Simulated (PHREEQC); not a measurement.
Part of a PHREEQC output (ion-association model, wateq4f.dat) (species under 1e-09 mol/kgw left out):

```
Initial solution 1.

-----------------------------Solution composition------------------------------

	Elements           Molality       Moles

	Cl                1.989e-01   1.989e-01
	Na                1.900e-01   1.900e-01
	Se(4)             2.300e-03   2.300e-03

----------------------------Description of solution----------------------------

                                       pH  =   2.121      Charge balance
                                       pe  =   4.000
                        Activity of water  =   0.993
                 Ionic strength (mol/kgw)  =   1.995e-01
                       Mass of water (kg)  =   1.000e+00
                 Total alkalinity (eq/kg)  =  -1.350e-02
                       Temperature (°C)  =  20.00
                  Electrical balance (eq)  =   5.404e-11
 Percent error, 100*(Cat-|An|)/(Cat+|An|)  =   0.00
                               Iterations  =   9
                                  Total H  = 1.110259e+02
                                  Total O  = 5.551312e+01

----------------------------Distribution of species----------------------------

                                               Log       Log       Log    mole V
   Species          Molality    Activity  Molality  Activity     Gamma  cm³/mol

   H+              9.469e-03   7.565e-03    -2.024    -2.121    -0.097      0.00
   H2O             5.551e+01   9.932e-01     1.744    -0.003     0.000     18.05
Cl            1.989e-01
   Cl-             1.989e-01   1.420e-01    -0.701    -0.848    -0.146     (0)
Na            1.900e-01
   Na+             1.900e-01   1.417e-01    -0.721    -0.849    -0.128     (0)
Se(4)         2.300e-03
   H2SeO3          1.731e-03   1.812e-03    -2.762    -2.742     0.020     (0)
   HSeO3-          5.692e-04   4.260e-04    -3.245    -3.371    -0.126     (0)

------------------------------Saturation indices-------------------------------

  Phase               SI** log IAP   log K(293 K,   1 atm)

  H2(g)           -12.24    -15.37   -3.13  H2
  H2O(g)           -1.64     -0.00    1.64  H2O
  Halite           -3.27     -1.70    1.57  NaCl
  O2(g)           -60.43    -63.29   -2.85  O2
  SeO2             -5.61    -13.99   -8.38  SeO2

**For a gas, SI = log10(fugacity). Fugacity = pressure * phi / 1 atm.
  For ideal gases, phi = 1.
```

Task: What share of the Se does its main species hold, and what mean charge does dissolved Se carry?

Result: H2SeO3 holds 75 % of the Se; over all its species the charge per Se is -0.25.

No solid was allowed to form. Species that the database lacks are ignored. Rows of some solids may be left out of the saturation table. The pe isn't typed and stays at its default of 4, so the indices of metals, sulfur and redox gases mean little.
